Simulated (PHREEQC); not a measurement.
Part of a PHREEQC output (ion-association model, phreeqc.dat) (species under 1e-09 mol/kgw left out):

```
Initial solution 1.

-----------------------------Solution composition------------------------------

	Elements           Molality       Moles

	K                 3.990e-03   3.990e-03
	P                 5.100e-04   5.100e-04
	S(6)              1.400e-04   1.400e-04

----------------------------Description of solution----------------------------

                                       pH  =  11.381      Charge balance
                                       pe  =   4.000
    Specific Conductance (µS/cm,  25°C)  = 845
                        Density (g/cm³)  =   0.99728
                               Volume (L)  =   1.00299
                        Activity of water  =   1.000
                 Ionic strength (mol/kgw)  =   4.768e-03
                       Mass of water (kg)  =   1.000e+00
                 Total alkalinity (eq/kg)  =   3.200e-03
                       Temperature (°C)  =  25.00
                  Electrical balance (eq)  =  -3.578e-18
 Percent error, 100*(Cat-|An|)/(Cat+|An|)  =  -0.00
                               Iterations  =  12
                                  Total H  = 1.110155e+02
                                  Total O  = 5.551144e+01

----------------------------Distribution of species----------------------------

                                               Log       Log       Log    mole V
   Species          Molality    Activity  Molality  Activity     Gamma  cm³/mol

   OH-             2.621e-03   2.431e-03    -2.582    -2.614    -0.033     -4.07
   H2O             5.551e+01   9.999e-01     1.744    -0.000     0.000     18.07
K             3.990e-03
   K+              3.985e-03   3.697e-03    -2.400    -2.432    -0.033      9.04
   KSO4-           2.860e-06   2.661e-06    -5.544    -5.575    -0.031     34.14
   KHPO4-          2.537e-06   2.360e-06    -5.596    -5.627    -0.031     38.15
P             5.100e-04
   HPO4-2          4.382e-04   3.275e-04    -3.358    -3.485    -0.127      6.85
   PO4-3           6.924e-05   3.546e-05    -4.160    -4.450    -0.291    -22.93
   KHPO4-          2.537e-06   2.360e-06    -5.596    -5.627    -0.031     38.15
   H2PO4-          2.360e-08   2.196e-08    -7.627    -7.658    -0.031     33.25
S(6)          1.400e-04
   SO4-2           1.371e-04   1.024e-04    -3.863    -3.990    -0.127     14.65
   KSO4-           2.860e-06   2.661e-06    -5.544    -5.575    -0.031     34.14

------------------------------Saturation indices-------------------------------

  Phase               SI** log IAP   log K(298 K,   1 atm)

  H2(g)           -30.81    -33.91   -3.10  H2
  H2O(g)           -1.50     -0.00    1.50  H2O
  O2(g)           -21.67    -24.56   -2.89  O2

**For a gas, SI = log10(fugacity). Fugacity = pressure * phi / 1 atm.
  For ideal gases, phi = 1.
```

Question: What share of the P does its main species hold, and what mean charge does dissolved P carry?

Answer: HPO4-2 holds 86 % of the P; over all its species the charge per P is -2.13.

This is a speciation only: nothing precipitates in the calculation. Rows of some solids may be left out of the saturation table. The pe isn't typed and stays at its default of 4, so the indices of metals, sulfur and redox gases mean little.
